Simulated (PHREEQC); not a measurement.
Solution (20 °C): 0.98 mmol/kgw Na2S, 0.24 mmol/kgw NaOH and 1.18 mmol/kgw NaAsO2. Closed to the air; pH follows from the charge balance.

Equilibrium calculation in PHREEQC: ion-association model, wateq4f.dat.

This is a speciation only: nothing precipitates in the calculation.

Question: Predict the pH, ionic strength.

Answer: pH 11.26; ionic strength 0.00340 mol/kgw.

Question: In which forms is As present?

Answer: H2AsO3- 95 %, AsS(OH)(HS)- 3.7 %, H3AsO3 0.8 % of the As.

The polysulfide entries of wateq4f.dat were taken out for this run.
